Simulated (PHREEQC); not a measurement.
Predominance of Mn at 25 °C: total Mn 2e-07 mol/kgw, in an inert sodium salt; pH is set by adding NaOH or an inert acid, and the ionic strength runs from 0.0010 to 0.53 mol/kgw over the map. No CO2 enters from the air. The second axis is log10 of total C(4) in mol/kgw; Mn is present as Mn(2), closed to oxygen. The run lets Rhodochrosite, Pyrochroite precipitate or redissolve, and no other solid.  Each point names the form that holds most of the Mn.

Equilibrium calculation in PHREEQC: ion-association model, wateq4f.dat.

Problem. At log total C(4) = -5, how does the predominant form change with pH (grid from 1 to 13, step 1)?

Solution. Mn+2 at pH 1 to 10; MnOH+ at pH 11; Pyrochroite (solid) at pH 12; Mn(OH)3- at pH 13.

Problem. At log total C(4) = -2.67, how does the predominant form change with pH (grid from 1 to 13, step 1)?

Solution. Mn+2 at pH 1 to 8; MnCO3 (aq) at pH 9 to 12; Mn(OH)3- at pH 13.

Phases and species missing from the database can't appear, and slow reactions may keep a real system off this map.
